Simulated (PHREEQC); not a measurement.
Model water analysis in mg/kgw, 40 °C, pH 6.58:

```tsv
constituent	mg/kgw
Na	10800
K	4410
Ca	93.9
Mg	494
Cl	21100
S(6) as SO4	1260
Alkalinity as HCO3	4.49e-05
```

Valence states are taken as typed.

Computed with PHREEQC (Pitzer model, pitzer.dat).

Task: Give the saturation index SI = log(IAP/K) of Mirabilite (Na2SO4:10H2O), Kieserite (MgSO4:H2O), Magnesite (MgCO3), Halite (NaCl), before anything precipitates. Which could form?

Result: Mirabilite -3.30; Kieserite -4.69; Magnesite -5.21; Halite -2.52. All of them are undersaturated.

Constants without temperature data keep their 25 °C values here.
